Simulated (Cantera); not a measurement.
## Reactions in the system H-N-O-Zr

Cantera with NASA thermochemical tables; ideal gases at 1 bar, condensed phases pure. Values are per mole of reaction as written; species without (g) are pure solids or liquids, kept so even where they would boil at 1 bar.

4 NH₃(g) + 7 ZrO₂ = 7 Zr + 2 N₂O(g) + 6 H₂O₂(g)

```json
[
 {"T (K)": "1773", "ΔH° (kJ)": "7113.3", "ΔS° (J/K)": "890.2", "ΔG° (kJ)": "5534.9", "log10 K": "-163.06", "condensed phases": "ZrO₂(tetragonal), Zr(β)"},
 {"T (K)": "1848", "ΔH° (kJ)": "7111.9", "ΔS° (J/K)": "889.4", "ΔG° (kJ)": "5468.2", "log10 K": "-154.56", "condensed phases": "ZrO₂(tetragonal), Zr(β)"},
 {"T (K)": "1923", "ΔH° (kJ)": "7110.9", "ΔS° (J/K)": "888.9", "ΔG° (kJ)": "5401.5", "log10 K": "-146.72", "condensed phases": "ZrO₂(tetragonal), Zr(β)"},
 {"T (K)": "1998", "ΔH° (kJ)": "7110.4", "ΔS° (J/K)": "888.7", "ΔG° (kJ)": "5334.8", "log10 K": "-139.47", "condensed phases": "ZrO₂(tetragonal), Zr(β)"},
 {"T (K)": "2073", "ΔH° (kJ)": "7110.5", "ΔS° (J/K)": "888.7", "ΔG° (kJ)": "5268.2", "log10 K": "-132.74", "condensed phases": "ZrO₂(tetragonal), Zr(β)"},
 {"T (K)": "2148", "ΔH° (kJ)": "7258.4", "ΔS° (J/K)": "958.3", "ΔG° (kJ)": "5199.9", "log10 K": "-126.45", "condensed phases": "ZrO₂(tetragonal), Zr(l)"},
 {"T (K)": "2223", "ΔH° (kJ)": "7262.2", "ΔS° (J/K)": "960.1", "ΔG° (kJ)": "5128.0", "log10 K": "-120.49", "condensed phases": "ZrO₂(tetragonal), Zr(l)"},
 {"T (K)": "2298", "ΔH° (kJ)": "7266.1", "ΔS° (J/K)": "961.8", "ΔG° (kJ)": "5055.9", "log10 K": "-114.92", "condensed phases": "ZrO₂(tetragonal), Zr(l)"},
 {"T (K)": "2373", "ΔH° (kJ)": "7270.0", "ΔS° (J/K)": "963.4", "ΔG° (kJ)": "4983.7", "log10 K": "-109.70", "condensed phases": "ZrO₂(tetragonal), Zr(l)"},
 {"T (K)": "2448", "ΔH° (kJ)": "7273.9", "ΔS° (J/K)": "965.1", "ΔG° (kJ)": "4911.4", "log10 K": "-104.80", "condensed phases": "ZrO₂(tetragonal), Zr(l)"}
]
```
